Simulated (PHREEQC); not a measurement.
Make-up at 25 °C: 160 mmol/kgw NH3 and 0.00052 mmol/kgw H4SiO4. Closed to the air; pH follows from the charge balance.

Computed with PHREEQC (ion-association model, phreeqc.dat).

Give the saturation index SI = log(IAP/K) of Quartz (SiO2), SiO2(a) (SiO2), Chalcedony (SiO2), before anything precipitates. Which could form?

Quartz -3.73; SiO2(a) -5.00; Chalcedony -4.16. All of them are undersaturated. (pH 11.22.)

A positive SI says that a solid can form, not how fast.
